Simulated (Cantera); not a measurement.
Standard-state values (1 bar) from the NASA 1993 polynomials, evaluated with Cantera. Values are per mole of reaction as written; species without (g) are pure solids or liquids, kept so even where they would boil at 1 bar.

3 Cl2(g) + CH4(g) → 3 HCl(g) + CHCl3(g)

| T (K) | ΔH° (kJ) | ΔS° (J/K) | ΔG° (kJ) | log10 K |
|---|---|---|---|---|
| 2375 | -301.0 | 13.9 | -334.0 | 7.35 |
| 2400 | -301.2 | 13.8 | -334.3 | 7.28 |
| 2425 | ___ | ___ | ___ | ___ |
| 2450 | ___ | ___ | ___ | ___ |
| 2475 | ___ | ___ | ___ | ___ |
| 2500 | -302.3 | 13.3 | -335.7 | 7.01 |
| 2525 | -302.6 | 13.2 | -336.0 | 6.95 |
| 2550 | -302.9 | 13.1 | -336.3 | 6.89 |

Some entries are withheld; supply them.


- 2425, ΔH° (kJ): -301.5
- 2425, ΔS° (J/K): 13.7
- 2425, ΔG° (kJ): -334.7
- 2425, log10 K: 7.21
- 2450, ΔH° (kJ): -301.8
- 2450, ΔS° (J/K): 13.6
- 2450, ΔG° (kJ): -335.0
- 2450, log10 K: 7.14
- 2475, ΔH° (kJ): -302.0
- 2475, ΔS° (J/K): 13.5
- 2475, ΔG° (kJ): -335.3
- 2475, log10 K: 7.08
